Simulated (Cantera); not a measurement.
What does this Cantera script print?

```python
import numpy as np
import cantera as ct

gas_names = """
    O2 TiCL3 CL2 O TiCL4 TiOCL2
""".split()
cond_names = """
    TiCL2(s) TiO(a) TiO(b) TiO(L) TiO2(ru) TiO2(L) TiCL3(s) Ti3O5(a) Ti3O5(b) Ti3O5(L) Ti2O3(a) Ti2O3(b)
    Ti2O3(L) TiCL4(L)
""".split()


# ... load() reads the species with a 1 bar reference pressure and builds the phases ...
species = {s.name: s for s in load("nasa_gas.yaml", gas_names) + load("nasa_condensed.yaml", cond_names)}
# Each term lists the table entries of one substance; the one whose range holds T is used.
reactions = {
    'O2(g) + 6 TiCl2 = 4 TiCl3(g) + 2 TiO':
        [(-1, ['O2']), (-6, ['TiCL2(s)']), (4, ['TiCL3']), (2, ['TiO(a)', 'TiO(b)', 'TiO(L)'])],
    '2 TiO2 + 3 Cl2(g) = 2 TiCl3 + 4 O(g)':
        [(-2, ['TiO2(ru)', 'TiO2(L)']), (-3, ['CL2']), (2, ['TiCL3(s)']), (4, ['O'])],
    '3 Ti3O5 + 2 TiCl2 = 5 Ti2O3 + TiCl4(g)':
        [(-3, ['Ti3O5(a)', 'Ti3O5(b)', 'Ti3O5(L)']), (-2, ['TiCL2(s)']), (5, ['Ti2O3(a)', 'Ti2O3(b)', 'Ti2O3(L)']), (1, ['TiCL4'])],
    '2 TiCl3 + TiOCl2(g) = 2 TiCl4 + TiO':
        [(-2, ['TiCL3(s)']), (-1, ['TiOCL2']), (2, ['TiCL4(L)']), (1, ['TiO(a)', 'TiO(b)', 'TiO(L)'])],
}


def pick(names, T):
    return next(species[n] for n in names if species[n].thermo.min_temp <= T <= species[n].thermo.max_temp)


results = []
for label, terms in reactions.items():
    print(label)
    print("     T/K   dH/kJ  dS/(J/K)   dG/kJ   log10 K")
    for T in [425, 450, 475, 500, 525]:
        used = [(nu, pick(names, T)) for nu, names in terms]
        dH = sum(nu * s.thermo.h(T) for nu, s in used) / 1e6
        dS = sum(nu * s.thermo.s(T) for nu, s in used) / 1e3
        dG = dH - T * dS / 1e3
        logK = -dG * 1e6 / (ct.gas_constant * T * np.log(10))
        results.append((label, T, dH, dS, dG, logK, [s.name for _, s in used]))
        print(f"{T:8g} {dH:8.1f} {dS:8.1f} {dG:8.1f} {logK:8.2f}")
```

Output:

```
O2(g) + 6 TiCl2 = 4 TiCl3(g) + 2 TiO
     T/K   dH/kJ  dS/(J/K)   dG/kJ   log10 K
     425   -158.7    582.8   -406.4    49.95
     450   -160.3    579.1   -420.9    48.86
     475   -162.0    575.6   -435.3    47.87
     500   -163.6    572.2   -449.7    46.98
     525   -165.2    569.0   -464.0    46.16
2 TiO2 + 3 Cl2(g) = 2 TiCl3 + 4 O(g)
     T/K   dH/kJ  dS/(J/K)   dG/kJ   log10 K
     425   1450.1    174.8   1375.8  -169.09
     450   1451.3    177.5   1371.4  -159.19
     475   1452.5    180.0   1367.0  -150.32
     500   1453.6    182.3   1362.4  -142.33
     525   1454.6    184.4   1357.8  -135.10
3 Ti3O5 + 2 TiCl2 = 5 Ti2O3 + TiCl4(g)
     T/K   dH/kJ  dS/(J/K)   dG/kJ   log10 K
     425     38.6    171.8    -34.4     4.23
     450     39.4    173.8    -38.8     4.50
     475      7.4    102.0    -41.0     4.51
     500      8.6    104.4    -43.6     4.55
     525      9.9    106.9    -46.2     4.60
2 TiCl3 + TiOCl2(g) = 2 TiCl4 + TiO
     T/K   dH/kJ  dS/(J/K)   dG/kJ   log10 K
     425   -153.9    -38.3   -137.6    16.91
     450   -152.3    -34.7   -136.7    15.87
     475   -150.7    -31.2   -135.9    14.94
     500   -149.1    -28.0   -135.1    14.12
     525   -147.5    -24.9   -134.5    13.38
```

Source: NASA polynomial tables (part measured, part estimated), evaluated in Cantera. TiO: taken at fixed stoichiometry. Condensed species are held in their standard states even where they would react or evaporate.
